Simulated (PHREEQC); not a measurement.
Synthetic water in mg/L, 25 °C, pH 5.74, pe 8.6: Na 0.000687; K 0.103; Ca 0.0528; Mg 0.019; Cl 0.0223; S(6) as SO4 0.272; Alkalinity as HCO3 0.0338; Ba 0.00133.

Valence states are taken as typed.

Equilibrium calculation in PHREEQC: ion-association model, wateq4f.dat.

Each row changes one thing in this solution. No solid was allowed to form.

```
case                                               ionic strength (mol/kgw)  CO2 (mol/kgw)  HCO3- (mol/kgw)  CaSO4 (mol/kgw)  MgSO4 (mol/kgw)  HSO4- (mol/kgw)  SI of Barite (BaSO4)  SI of Gypsum (CaSO4:2H2O)
-------------------------------------------------  ------------------------  -------------  ---------------  ---------------  ---------------  ---------------  --------------------  -------------------------
as made                                                             1.36e-5        9.68e-6          2.38e-6         7.18e-10         5.00e-10         4.94e-10                 -3.61                      -6.86
pH from 5.74 to 6.04 at the same alkalinity                         1.27e-5        2.98e-6          1.46e-6         7.19e-10         5.01e-10         2.48e-10                 -3.61                      -6.86
all concentrations times 4 at the same typed pH                     4.90e-5        1.64e-5          4.04e-6          1.11e-8          7.76e-9          1.95e-9                 -2.42                      -5.67
pH from 5.74 to 5.5 at the same alkalinity                          1.50e-5        2.64e-5          3.73e-6         7.17e-10         5.00e-10         8.58e-10                 -3.61                      -6.86
temperature from 25 to 70 °C at the same typed pH                   1.36e-5        8.47e-6          2.30e-6          1.03e-9          1.36e-9          1.53e-9                 -4.02                      -6.75
Na from 0.000687 to 0.00137 mg/L                                    1.36e-5        9.68e-6          2.38e-6         7.18e-10         5.00e-10         4.94e-10                 -3.61                      -6.86
```

Complexes and solids missing from the database can't appear. Constants without temperature data keep their 25 °C values here.
